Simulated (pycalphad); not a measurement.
Computed with pycalphad from the COST 507 light-alloy database (1999), at 1 atm. The database dates from 1999; later assessments differ in places, in temperatures and in the compounds included. Kinetics are ignored, which matters at the lower temperatures.

**Question.** Which phases does B-4 at.% C hold at 1527 K, with what compositions and amounts?

**Answer.** BETA_RHOMBO_B with 0.94 at.% C and B4C with 9.2 at.% C. The lever rule gives (4 − 0.9)/(9.2 − 0.9) = 0.37 of B4C and 0.63 of BETA_RHOMBO_B.

**Question.** Which phases does B-31 at.% C hold at 2040 K, with what compositions and amounts?

**Answer.** B4C with 19.8 at.% C and GRAPHITE with 99.22 at.% C. The lever rule gives (31 − 19.8)/(99.2 − 19.8) = 0.14 of GRAPHITE and 0.86 of B4C.

**Question.** Which phases does B-23 at.% C hold at 2693 K, with what compositions and amounts?

**Answer.** B4C with 19.3 at.% C and LIQUID with 26.0 at.% C. The lever rule gives (23 − 19.3)/(26.0 − 19.3) = 0.55 of LIQUID and 0.45 of B4C.

**Question.** Which phases does B-34 at.% C hold at 500 K, with what compositions and amounts?

**Answer.** B4C with 20.0 at.% C and GRAPHITE with >99.99 at.% C. The lever rule gives (34 − 20.0)/(100.0 − 20.0) = 0.18 of GRAPHITE and 0.82 of B4C.

Database names, with the compositions (at.%) that they take in these runs: B4C: B 80-93 C 7-20. BETA_RHOMBO_B is β-boron.
